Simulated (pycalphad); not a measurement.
Computed with pycalphad from the COST 507 light-alloy database (1999), at 1 atm. No gas phase is included, though pure Al would boil below 2922 K. The data set is of 1999 and partly superseded.

Task: Which phases does Al-55 at.% W hold at 2922 K, with what compositions and amounts?

Result: LIQUID with 40.6 at.% W and BCC_A2 with 95.2 at.% W. The lever rule gives (55 − 40.6)/(95.2 − 40.6) = 0.26 of BCC_A2 and 0.74 of LIQUID.

Task: Which phases does Al-62 at.% W hold at 1945 K, with what compositions and amounts?

Result: LIQUID with 24.5 at.% W and BCC_A2 with 90.4 at.% W. The lever rule gives (62 − 24.5)/(90.4 − 24.5) = 0.57 of BCC_A2 and 0.43 of LIQUID.

Task: Which phases does Al-27 at.% W hold at 1902 K, with what compositions and amounts?

Result: LIQUID with 23.5 at.% W and AL2W with 33.3 at.% W. The lever rule gives (27 − 23.5)/(33.3 − 23.5) = 0.35 of AL2W and 0.65 of LIQUID.

Task: Which phases does Al-2 at.% W hold at 712 K, with what compositions and amounts?

Result: FCC_A1 with <0.01 at.% W and AL12W with 7.7 at.% W. The lever rule gives (2 − 0.0)/(7.7 − 0.0) = 0.26 of AL12W and 0.74 of FCC_A1.

Database names, with the compositions (at.%) that they take in these runs: AL2W: Al 67 W 33; AL12W: Al 92 W 8. FCC_A1 is fcc; BCC_A2 is bcc.
